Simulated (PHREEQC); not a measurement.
1.5 g of hydrous ferric oxide (600 m²/g; 0.2 weak and 0.005 strong sites per Fe, Dzombak-Morel constants, diffuse double layer) in 1 kg of water with 0.005 mol/kgw of an inert sodium salt and 0.0021 mol/kgw CuSO4, at 25 °C; the pH is set by adding NaOH or the inert anion's acid. O2 is buffered at 0.21 atm. The system is closed to CO2. No solid was allowed to form.

Model: ion-association model, wateq4f.dat, run in PHREEQC.

```tsv
pH	S sorbed (%)	Cu sorbed (%)	surface charge σ (C/m²)
4	73.2	5.5	0.033
5.33	60.1	74.8	0.028
6	51.3	95.2	0.027
6.67	46.0	99.1	0.025
8	28.9	96.0	0.024
9.33	0.9	80.7	0.009
10	0.0	78.3	-0.001
10.67	0.0	76.2	-0.011
12	0.0	62.7	-0.075
```

Along this series the solution becomes supersaturated in solids that the run did not let form, among them Tenorite, Brochantite, Antlerite. Species that the database lacks are ignored. The database's constant for dissolved Cu(OH)2 is higher than later reviews accept.
